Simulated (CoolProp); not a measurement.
The fluid at 293.15 K and 0.119 MPa expands adiabatically to 0.012 MPa with isentropic efficiency 0.9. The same conditions are run with several fluids, on thermodynamics alone (safety and materials aside).

The numbers come from the reference Helmholtz-energy equation of state of each fluid (C3F8 (R218): Lemmon 2006; R1123: Akasaka 2020; dry air: Lemmon 2000; R143a: Lemmon and Jacobsen 2000) in CoolProp. Blends and air are pseudo-pure fits.

Rank C3F8 (R218), R1123, dry air, R143a by work (kJ/kg), highest first.

dry air (127), R1123 (52.6), R143a (51.9), C3F8 (R218) (24.7)

```
fluid        final temperature (K)  final density (kg/m³)
-----------  ---------------------  ---------------------
C3F8 (R218)                  258.9                   1.05
R1123                        223.1                  0.532
dry air                      166.0                  0.252
R143a                        230.2                  0.530
```
